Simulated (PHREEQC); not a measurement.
PHREEQC input (ion-association model, phreeqc.dat):

```
SOLUTION 1
  temp 20
  units mol/kgw
  pH 7 charge
  Cl 0.8852
  Li 0.7
  Mn(2) 0.0076
  Na 0.17
END
```

Output (species under 1e-08 mol/kgw left out):

```
Initial solution 1.

-----------------------------Solution composition------------------------------

	Elements           Molality       Moles

	Cl                8.852e-01   8.852e-01
	Li                7.000e-01   7.000e-01
	Mn(2)             7.600e-03   7.600e-03
	Na                1.700e-01   1.700e-01

----------------------------Description of solution----------------------------

                                       pH  =   6.800      Charge balance
                                       pe  =   4.000
    Specific Conductance (µS/cm,  20°C)  = 59435
                        Density (g/cm³)  =   1.02238
                               Volume (L)  =   1.01779
                        Activity of water  =   0.970
                 Ionic strength (mol/kgw)  =   8.853e-01
                       Mass of water (kg)  =   1.000e+00
                 Total alkalinity (eq/kg)  =  -4.440e-17
                       Temperature (°C)  =  20.00
                  Electrical balance (eq)  =   6.060e-12
 Percent error, 100*(Cat-|An|)/(Cat+|An|)  =   0.00
                               Iterations  =   4
                                  Total H  = 1.110124e+02
                                  Total O  = 5.550622e+01

----------------------------Distribution of species----------------------------

                                               Log       Log       Log    mole V
   Species          Molality    Activity  Molality  Activity     Gamma  cm³/mol

   H+              2.120e-07   1.586e-07    -6.674    -6.800    -0.126      0.00
   OH-             7.094e-08   4.188e-08    -7.149    -7.378    -0.229     -2.55
   H2O             5.551e+01   9.701e-01     1.744    -0.013     0.000     18.05
Cl            8.852e-01
   Cl-             8.811e-01   5.439e-01    -0.055    -0.264    -0.209     18.71
   MnCl+           3.008e-03   1.955e-03    -2.522    -2.709    -0.187     -4.14
   MnCl2           3.785e-04   4.641e-04    -3.422    -3.333     0.089     92.48
   MnCl3-          1.070e-04   6.953e-05    -3.971    -4.158    -0.187     46.43
Li            7.000e-01
   Li+             7.000e-01   4.766e-01    -0.155    -0.322    -0.167     -0.51
Mn(2)         7.600e-03
   Mn+2            4.106e-03   8.822e-04    -2.387    -3.054    -0.668    -16.20
   MnCl+           3.008e-03   1.955e-03    -2.522    -2.709    -0.187     -4.14
   MnCl2           3.785e-04   4.641e-04    -3.422    -3.333     0.089     92.48
   MnCl3-          1.070e-04   6.953e-05    -3.971    -4.158    -0.187     46.43
   MnOH+           1.410e-07   9.164e-08    -6.851    -7.038    -0.187     (0)
Na            1.700e-01
   Na+             1.700e-01   1.237e-01    -0.770    -0.908    -0.138     -0.60

------------------------------Saturation indices-------------------------------

  Phase               SI** log IAP   log K(293 K,   1 atm)

  H2(g)           -21.64    -24.73   -3.09  H2
  H2O(g)           -1.65     -0.01    1.63  H2O
  Halite           -2.74     -1.17    1.57  NaCl
  Hausmannite      -9.11     53.18   62.29  Mn3O4
  Manganite        -4.02     21.32   25.34  MnOOH
  O2(g)           -41.74    -44.59   -2.85  O2
  Pyrochroite      -4.68     10.52   15.20  Mn(OH)2
  Pyrolusite      -10.09     32.11   42.19  MnO2:H2O

**For a gas, SI = log10(fugacity). Fugacity = pressure * phi / 1 atm.
  For ideal gases, phi = 1.
```

This is a speciation only: nothing precipitates in the calculation. Ionic strength above about 0.7 mol/kgw puts this run outside the model's range. Rows of some solids may be left out of the saturation table. The pe isn't typed and stays at its default of 4, so the indices of metals, sulfur and redox gases mean little.
